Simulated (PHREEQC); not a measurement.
PHREEQC input (ion-association model, wateq4f.dat):

```
SOLUTION_MASTER_SPECIES
  An  An-  0  An  62.0  # stands for a non-complexing anion
SOLUTION_SPECIES
  An- = An-
    -log_k 0
    -gamma 3.0 0
PHASES
  Fix_H+
    H+ = H+
    -log_k 0
SOLUTION 1
  temp 25
  units mmol/kgw
  pH 7 charge
  Cl 0.286
  Ca 0.013
  Cd 0.13
  S(6) 9.6
  Ag 19.2
  Na 1
  An 1
END
SELECTED_OUTPUT 1
  -reset false
  -pH true
  -pe true
  -ionic_strength true
  -water true
  -totals Ag Ca Cd Cl Na S S(-2) S(6)
  -molalities Hfo_wOH Hfo_wOH2+ Hfo_wO- Hfo_sOH Hfo_sOH2+ Hfo_sO- Hfo_sOHCa+2 Hfo_wOCa+ Hfo_wSO4- Hfo_wOHSO4-2
    Hfo_sOCd+ Hfo_wOCd+ Hfo_sOAg Hfo_wOAg
  -saturation_indices Gypsum Portlandite Cd(OH)2 CdOHCl Cerargyrite Ag2O Ag2SO4 Halite Mirabilite
USER_PUNCH 1
  -headings sigma psi
  10 PUNCH EDL("sigma", "Hfo"), EDL("psi", "Hfo")
PRINT
  -reset false
USE solution 1
SURFACE 1
  Hfo_wOH 0.00741573 600 3.3
  Hfo_sOH 0.000185393
EQUILIBRIUM_PHASES 1
  Fix_H+ -3 HAn 10
    -force_equality true
  O2(g) -0.68 10
END
# ... the last block is repeated for the other 16 points of pH, with NaOH or the acid as the point needs
```

Selected output (columns that matter, 17 of 17 rows; pH added in front):

```
pH	mu	Ag	Ca	Cd	Cl	Na	S	si_Gypsum	si_Portlandite	si_Cd(OH)2	si_CdOHCl	si_Cerargyrite	si_Ag2O	si_Halite
3	0.025506	0.019199	1.2999e-05	0.00012999	0.00028598	0.00099994	0.0060838	-3.2495	-22.052	-11.959	-9.8467	2.9204	-10.203	-9.6715
3.38	0.02494	0.019199	1.2998e-05	0.00012998	0.00028598	0.00099994	0.006082	-3.2363	-21.294	-11.202	-9.4696	2.9204	-9.4428	-9.6711
3.75	0.024714	0.019198	1.2996e-05	0.00012995	0.00028598	0.00099994	0.0060887	-3.2304	-20.555	-10.463	-9.1011	2.9204	-8.703	-9.6708
4.12	0.024625	0.019194	1.2993e-05	0.00012976	0.00028598	0.00099994	0.0061092	-3.2271	-19.815	-9.7249	-8.7327	2.9204	-7.9634	-9.6706
4.5	0.024596	0.019175	1.2986e-05	0.00012883	0.00028598	0.00099994	0.0061627	-3.2234	-19.057	-8.9696	-8.3568	2.9204	-7.2048	-9.67
4.88	0.024594	0.019119	1.2978e-05	0.00012594	0.00028598	0.00099994	0.0062829	-3.2166	-18.299	-8.2226	-7.988	2.9203	-6.4483	-9.6684
5.25	0.024643	0.019054	1.298e-05	0.00012221	0.00028599	0.00099995	0.0064828	-3.2061	-17.563	-7.5007	-7.6339	2.9202	-5.7129	-9.6664
5.62	0.024778	0.019013	1.2987e-05	0.00011855	0.00028599	0.00099996	0.0067772	-3.1918	-16.828	-6.7812	-7.2823	2.9201	-4.9773	-9.6648
6	0.024955	0.018938	1.2991e-05	0.00010995	0.00028599	0.00099997	0.007196	-3.1729	-16.075	-6.0641	-6.9419	2.92	-4.2242	-9.662
6.38	0.02502	0.018682	1.2988e-05	8.5322e-05	0.000286	0.00099998	0.0077286	-3.1495	-15.324	-5.4271	-6.6771	2.9197	-3.4805	-9.6548
6.75	0.024727	0.017992	1.2968e-05	4.7406e-05	0.000286	0.00099999	0.0083266	-3.1231	-14.595	-4.957	-6.559	2.9189	-2.778	-9.6372
7.12	0.025047	0.01668	1.2907e-05	2.0681e-05	0.00028599	0.0021551	0.0089095	-3.1032	-13.868	-4.5925	-6.5301	2.9172	-2.1103	-9.2702
7.5	0.026396	0.015004	1.2763e-05	8.9186e-06	0.00028598	0.0047637	0.0093306	-3.0984	-13.123	-4.2103	-6.4807	2.9147	-1.4496	-8.8804
7.88	0.0271	0.013588	1.2506e-05	4.3743e-06	0.00028597	0.0066439	0.0095206	-3.1023	-12.377	-3.7665	-6.3742	2.9121	-0.7803	-8.694
8.25	0.027375	0.012706	1.2203e-05	2.6888e-06	0.00028597	0.0077006	0.0095762	-3.1111	-11.649	-3.2417	-6.1908	2.9102	-0.101	-8.6019
8.62	0.02748	0.012249	1.2005e-05	2.1438e-06	0.00028596	0.0082202	0.0095907	-3.1174	-10.917	-2.6041	-5.9078	2.9092	0.6059	-8.5582
9	0.027527	0.012038	1.1927e-05	2.0117e-06	0.00028596	0.0084601	0.0095955	-3.12	-10.16	-1.88	-5.5562	2.9086	1.3499	-8.5383
```

Along this series the solution becomes supersaturated in solids that the run did not let form, among them Cerargyrite, Ag2O. Complexes and solids missing from the database can't appear. The oxide is taken as insoluble; below pH 4 it would dissolve.
